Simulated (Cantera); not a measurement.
Reactions in the system Cr-N-O

Cantera with NASA thermochemical tables; ideal gases at 1 bar, condensed phases pure. Values are per mole of reaction as written; species without (g) are pure solids or liquids, kept so even where they would boil at 1 bar.

2 Cr₂N + 5 O₂(g) = 2 NO₂(g) + 2 Cr₂O₃

```
T (K)  ΔH° (kJ)  ΔS° (J/K)  ΔG° (kJ)  log10 K
-----  --------  ---------  --------  -------
300     -1950.7     -515.4   -1796.0   312.71
398     -1948.4     -508.7   -1745.9   229.13
498     -1947.3     -506.2   -1695.2   177.80
598     -1946.2     -504.3   -1644.7   143.66
698     -1944.9     -502.3   -1594.3   119.31
798     -1943.7     -500.6   -1544.2   101.08
898     -1942.7     -499.4   -1494.2    86.91
998     -1942.1     -498.8   -1444.3    75.59
1098    -1941.8     -498.5   -1394.4    66.34
1198    -1941.9     -498.6   -1344.6    58.62
1298    -1942.3     -498.9   -1294.7    52.10
1398    -1943.1     -499.5   -1244.8    46.51
```

CrO₃(g) + CrN = N(g) + Cr₂O₃

```tsv
T (K)	ΔH° (kJ)	ΔS° (J/K)	ΔG° (kJ)	log10 K
300	-252.2	-70.1	-231.1	40.25
398	-249.5	-62.2	-224.7	29.49
498	-247.5	-57.7	-218.7	22.94
598	-245.7	-54.5	-213.1	18.62
698	-243.9	-51.8	-207.8	15.55
798	-242.2	-49.4	-202.8	13.27
898	-240.6	-47.5	-197.9	11.51
998	-239.0	-45.8	-193.3	10.11
1098	-237.4	-44.3	-188.8	8.98
1198	-235.8	-42.9	-184.4	8.04
1298	-234.2	-41.6	-180.2	7.25
1398	-232.6	-40.5	-176.1	6.58
```
